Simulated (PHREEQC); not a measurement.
Synthetic water in mg/L, 89 °C, pH 6.43, pe 2.8:

```csv
constituent,mg/L
Na,0.0459
K,0.000435
Ca,0.0153
Mg,0.00701
Cl,0.0101
S(6) as SO4,0.118
Alkalinity as HCO3,0.0426
Ba,0.00146
Sr,0.0003
B,0.000923
F,0.000431
Fe(2),3.36e-05
```

Valence states are taken as typed.

The numbers come from PHREEQC with the ion-association model, wateq4f.dat.

Each row changes one thing in this solution. This is a speciation only: nothing precipitates in the calculation.

```
case                           MgOH+ (mol/kgw)  MgSO4 (mol/kgw)  CaSO4 (mol/kgw)  SI of Barite (BaSO4)  SI of Brucite (Mg(OH)2)
-----------------------------  ---------------  ---------------  ---------------  --------------------  -----------------------
as made                               3.24e-10         3.14e-10         1.49e-10                 -4.37                    -7.02
Ca from 0.0153 to 0.0306 mg/L         3.24e-10         3.13e-10         2.98e-10                 -4.37                    -7.02
Mg from 0.00701 to 0.014 mg/L         6.48e-10         6.25e-10         1.49e-10                 -4.37                    -6.72
```

Away from 25 °C the constants follow the database's enthalpies or fits; those with neither stay at their 25 °C values. Real BF4- forms and hydrolyses slowly; the run takes it at equilibrium. Fluoro complexes past AlF4- and FeF3 are missing from the database.
